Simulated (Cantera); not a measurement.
## Ignition delay

Mixture: 12.9 % C₂H₄, 24.2 % O₂, 62.9 % N₂, equivalence ratio 1.6, at 5.40 bar, adiabatic and at constant volume. Ignition delay is the time to a rise of 400 K.

Cantera simulation using GRI-Mech 3.0 (53 species, 325 reactions); the numbers are that mechanism's predictions, not measurements. GRI-Mech 3.0 was tuned for natural gas; its chemistry of ethylene as a main component is partial and can be far from experiment.

```json
[
 {"T0 (K)": "1175", "delay (ms)": "1.36"},
 {"T0 (K)": "1250", "delay (ms)": "0.209"},
 {"T0 (K)": "1325", "delay (ms)": "0.0446"},
 {"T0 (K)": "1400", "delay (ms)": "0.0144"},
 {"T0 (K)": "1475", "delay (ms)": "0.00716"}
]
```

The apparent activation energy between 1325 and 1475 K comes out as 200 kJ/mol.
